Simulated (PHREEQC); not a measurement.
Consider water at 53 °C with 71 mmol/kgw K2CO3, 0.085 mmol/kgw Al(NO3)3, 0.04 mmol/kgw CO2 and 2.7 mmol/kgw HF. Closed to the air; pH follows from the charge balance.

Computed with PHREEQC (ion-association model, wateq4f.dat).

**Question.** Give the saturation index SI = log(IAP/K) of Al(OH)3(a) (Al(OH)3), Gibbsite (Al(OH)3), before anything precipitates. Which could form?

**Answer.** Al(OH)3(a) -4.00; Gibbsite -1.55. All of them are undersaturated. (pH 10.69.)

At this temperature some constants are extrapolated from 25 °C, and those without enthalpy data are left unchanged. Fluoro complexes past AlF4- and FeF3 are missing from the database.
